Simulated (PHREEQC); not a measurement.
A solution holds 3.4 mol/kgw K2CO3 and 2.1 mol/kgw HCl, at 25 °C. Closed to the air; pH follows from the charge balance.

Computed with PHREEQC (Pitzer model, pitzer.dat).

Task: Give the saturation index SI = log(IAP/K) of Kalicinite (KHCO3), Sylvite (KCl), before anything precipitates. Which could form?

Result: Kalicinite +0.05; Sylvite -0.22. Supersaturated: Kalicinite. (pH 9.52.)

In brines, pH and single-ion activities rest on the MacInnes convention.

A positive SI says that a solid can form, not how fast.
